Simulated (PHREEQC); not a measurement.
PHREEQC input (ion-association model, phreeqc.dat):

```
SOLUTION 1
  temp 20
  units mol/kgw
  pH 7 charge
  S(6) 0.23
  Cu(2) 0.23
  N(5) 0.00073
  Cl 0.038
  K 0.038
END
```

Output (species under 1e-12 mol/kgw left out):

```
Initial solution 1.

-----------------------------Solution composition------------------------------

	Elements           Molality       Moles

	Cl                3.800e-02   3.800e-02
	Cu(2)             2.300e-01   2.300e-01
	K                 3.800e-02   3.800e-02
	N(5)              7.300e-04   7.300e-04
	S(6)              2.300e-01   2.300e-01

----------------------------Description of solution----------------------------

                                       pH  =   3.739      Charge balance
                                       pe  =   4.000
    Specific Conductance (µS/cm,  20°C)  = 17099
                        Density (g/cm³)  =   1.03613
                               Volume (L)  =   1.00334
                        Activity of water  =   0.993
                 Ionic strength (mol/kgw)  =   4.807e-01
                       Mass of water (kg)  =   1.000e+00
                 Total alkalinity (eq/kg)  =  -7.300e-04
                       Temperature (°C)  =  20.00
                  Electrical balance (eq)  =   3.278e-09
 Percent error, 100*(Cat-|An|)/(Cat+|An|)  =   0.00
                               Iterations  =  13
                                  Total H  = 1.110132e+02
                                  Total O  = 5.642841e+01

----------------------------Distribution of species----------------------------

                                               Log       Log       Log    mole V
   Species          Molality    Activity  Molality  Activity     Gamma  cm³/mol

   H+              2.377e-04   1.824e-04    -3.624    -3.739    -0.115      0.00
   OH-             5.844e-11   3.727e-11   -10.233   -10.429    -0.195     -3.21
   H2O             5.551e+01   9.930e-01     1.744    -0.003     0.000     18.05
Cl            3.800e-02
   Cl-             3.583e-02   2.345e-02    -1.446    -1.630    -0.184     18.49
   CuCl+           2.145e-03   1.405e-03    -2.669    -2.852    -0.184      2.93
   CuCl2           1.499e-05   1.675e-05    -4.824    -4.776     0.048     24.79
   CuCl3-          1.944e-09   1.274e-09    -8.711    -8.895    -0.184     (0)
Cu(2)         2.300e-01
   CuSO4           1.159e-01   1.294e-01    -0.936    -0.888     0.048     12.42
   Cu+2            1.120e-01   2.855e-02    -0.951    -1.544    -0.594    -25.46
   CuCl+           2.145e-03   1.405e-03    -2.669    -2.852    -0.184      2.93
   CuCl2           1.499e-05   1.675e-05    -4.824    -4.776     0.048     24.79
   CuOH+           2.373e-06   1.554e-06    -5.625    -5.808    -0.184     (0)
   Cu2(OH)2+2      2.195e-06   6.381e-07    -5.659    -6.195    -0.537     (0)
   Cu(OH)2         1.583e-08   1.768e-08    -7.801    -7.752     0.048     (0)
   CuCl3-          1.944e-09   1.274e-09    -8.711    -8.895    -0.184     (0)
K             3.800e-02
   K+              3.340e-02   2.166e-02    -1.476    -1.664    -0.188      9.38
   KSO4-           4.602e-03   3.202e-03    -2.337    -2.495    -0.157     34.56
N(5)          7.300e-04
   NO3-            7.300e-04   4.516e-04    -3.137    -3.345    -0.209     29.64
S(6)          2.300e-01
   CuSO4           1.159e-01   1.294e-01    -0.936    -0.888     0.048     12.42
   SO4-2           1.090e-01   2.300e-02    -0.962    -1.638    -0.676     16.18
   KSO4-           4.602e-03   3.202e-03    -2.337    -2.495    -0.157     34.56
   HSO4-           4.991e-04   3.664e-04    -3.302    -3.436    -0.134     40.47

------------------------------Saturation indices-------------------------------

  Phase               SI** log IAP   log K(293 K,   1 atm)

  H2(g)           -15.52    -18.61   -3.09  H2
  H2O(g)           -1.64     -0.00    1.63  H2O
  O2(g)           -53.96    -56.82   -2.85  O2
  Sylvite          -4.17     -3.29    0.87  KCl

**For a gas, SI = log10(fugacity). Fugacity = pressure * phi / 1 atm.
  For ideal gases, phi = 1.
```

This is a speciation only: nothing precipitates in the calculation. Rows of some solids may be left out of the saturation table. The pe isn't typed and stays at its default of 4, so the indices of metals, sulfur and redox gases mean little.
